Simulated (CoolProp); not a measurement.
A simple Rankine cycle with 1-butene: condensing at 332.15 K, boiler at 1.89 MPa, turbine inlet 378.1 K, turbine efficiency 0.7, pump efficiency 0.8, no recuperator. Each further row changes one setting.

The numbers come from the reference Helmholtz-energy equation of state, Lemmon 2005 in CoolProp. It is a short technical equation, of lower accuracy than the large ones.

```json
[
 {"case": "as stated", "thermal efficiency (%)": "6.7", "net work (kJ/kg)": "…", "heat in (kJ/kg)": "365", "turbine exit temperature (K)": "343.5", "volume ratio over the turbine": "2.85"},
 {"case": "turbine inlet 398.1 K", "thermal efficiency (%)": "6.7", "net work (kJ/kg)": "27.8", "heat in (kJ/kg)": "…", "turbine exit temperature (K)": "367.0", "volume ratio over the turbine": "…"},
 {"case": "condensing temperature 324.15 K", "thermal efficiency (%)": "7.8", "net work (kJ/kg)": "29.9", "heat in (kJ/kg)": "…", "turbine exit temperature (K)": "337.8", "volume ratio over the turbine": "3.50"},
 {"case": "boiler pressure 1.32 MPa", "thermal efficiency (%)": "4.4", "net work (kJ/kg)": "17.2", "heat in (kJ/kg)": "389", "turbine exit temperature (K)": "359.8", "volume ratio over the turbine": "…"},
 {"case": "turbine efficiency 0.6", "thermal efficiency (%)": "5.6", "net work (kJ/kg)": "…", "heat in (kJ/kg)": "365", "turbine exit temperature (K)": "…", "volume ratio over the turbine": "2.88"}
]
```

Task: Complete the blanks.

Result: 
- as stated, net work (kJ/kg): 24.3
- turbine inlet 398.1 K, heat in (kJ/kg): 414
- turbine inlet 398.1 K, volume ratio over the turbine: 2.73
- condensing temperature 324.15 K, heat in (kJ/kg): 385
- boiler pressure 1.32 MPa, volume ratio over the turbine: 1.84
- turbine efficiency 0.6, net work (kJ/kg): 20.5
- turbine efficiency 0.6, turbine exit temperature (K): 345.5
